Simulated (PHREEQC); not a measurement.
PHREEQC input (ion-association model, phreeqc.dat):

```
SOLUTION 1
  temp 25
  units mmol/kgw
  pH 7 charge
  Cl 31.076
  Li 31
  B 7.3
  Na 0.076
  C(4) 1 CO2(g) -3.4
END
```

Output (species under 1e-08 mol/kgw left out):

```
Initial solution 1.

-----------------------------Solution composition------------------------------

	Elements           Molality       Moles

	B                 7.300e-03   7.300e-03
	C(4)              1.562e-05   1.562e-05  Equilibrium with CO2(g)
	Cl                3.108e-02   3.108e-02
	Li                3.100e-02   3.100e-02
	Na                7.600e-05   7.600e-05

----------------------------Description of solution----------------------------

                                       pH  =   5.489      Charge balance
                                       pe  =   4.000
    Specific Conductance (µS/cm,  25°C)  = 3186
                        Density (g/cm³)  =   0.99800
                               Volume (L)  =   1.00378
                        Activity of water  =   0.999
                 Ionic strength (mol/kgw)  =   3.108e-02
                       Mass of water (kg)  =   1.000e+00
                 Total alkalinity (eq/kg)  =  -1.046e-13
                       Total CO2 (mol/kg)  =   1.562e-05
                       Temperature (°C)  =  25.00
                  Electrical balance (eq)  =   1.049e-13
 Percent error, 100*(Cat-|An|)/(Cat+|An|)  =   0.00
                               Iterations  =   8
                                  Total H  = 1.110343e+02
                                  Total O  = 5.552815e+01

----------------------------Distribution of species----------------------------

                                               Log       Log       Log    mole V
   Species          Molality    Activity  Molality  Activity     Gamma  cm³/mol

   H+              3.715e-06   3.243e-06    -5.430    -5.489    -0.059      0.00
   H2O             5.551e+01   9.988e-01     1.744    -0.001     0.000     18.07
B             7.300e-03
   H3BO3           7.298e-03   7.351e-03    -2.137    -2.134     0.003     39.23
   H2BO3-          1.539e-06   1.304e-06    -5.813    -5.885    -0.072     (0)
C(4)          1.562e-05
   CO2             1.345e-05   1.355e-05    -4.871    -4.868     0.003     34.43
   HCO3-           2.173e-06   1.856e-06    -5.663    -5.731    -0.068     24.89
Cl            3.108e-02
   Cl-             3.108e-02   2.622e-02    -1.508    -1.581    -0.074     18.21
Li            3.100e-02
   Li+             3.100e-02   2.658e-02    -1.509    -1.575    -0.067     -1.27
Na            7.600e-05
   Na+             7.600e-05   6.466e-05    -4.119    -4.189    -0.070     -1.27

------------------------------Saturation indices-------------------------------

  Phase               SI** log IAP   log K(298 K,   1 atm)

  CO2(g)           -3.40     -4.87   -1.47  CO2	 Pressure   0.0 atm, phi 1.000
  H2(g)           -19.03    -22.13   -3.10  H2
  H2O(g)           -1.50     -0.00    1.50  H2O
  Halite           -7.34     -5.77    1.57  NaCl
  O2(g)           -45.23    -48.12   -2.89  O2

**For a gas, SI = log10(fugacity). Fugacity = pressure * phi / 1 atm.
  For ideal gases, phi = 1.
```

This is a speciation only: nothing precipitates in the calculation. Rows of some solids may be left out of the saturation table. The pe isn't typed and stays at its default of 4, so the indices of metals, sulfur and redox gases mean little.
